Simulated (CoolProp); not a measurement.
CHF3 (R23) at 298.63 K and 1.01 MPa is compressed adiabatically to 5.82 MPa with isentropic efficiency 0.85. Each further row changes one setting.

Model: reference Helmholtz-energy equation of state, Penoncello 2003, in CoolProp.

| case | work (kJ/kg) | final temperature (K) | final density (kg/m³) |
|---|---|---|---|
| as stated | ? | 413.8 | 136 |
| efficiency 1 | 64.2 | ? | 142 |
| efficiency 0.65 | 98.8 | ? | 125 |

Q: Some entries are withheld; supply them.

A: 
- as stated, work (kJ/kg): 75.5
- efficiency 1, final temperature (K): 403.2
- efficiency 0.65, final temperature (K): 435.8
